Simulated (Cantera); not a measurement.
Input: 1 mol (CH₃)₂SiCl₂, 2.2 mol HCl, a varied amount of H₂, equilibrated at 10.0 Torr.

Equilibrium computed with Cantera from the NASA thermochemical tables; the gas is ideal and each condensed phase is pure. Candidate condensed phases: C, C₆H₆, C₇H₈, C₈H₁₈, Si, SiC; 109 gas species. The feed counts by its element totals alone. The tables' values for SiCl₃ are old estimates. The numbers say what is thermodynamically allowed, not how fast it happens.

Question: What condenses at these points (T in °C, n(H₂) in mol): (1777, 62); (1577, 150); (2177, 230); (1277, 62); (1577, 72); (2077, 96)?

Answer: 
```csv
T (°C),n(H₂) in mol,condensed phases,Si condensed (%)
1777,62,C + SiC,92.5
1577,150,C + SiC,98.7
2177,230,gas only,0.0
1277,62,C + SiC,99.2
1577,72,C + SiC,97.8
2077,96,C,0.0
```
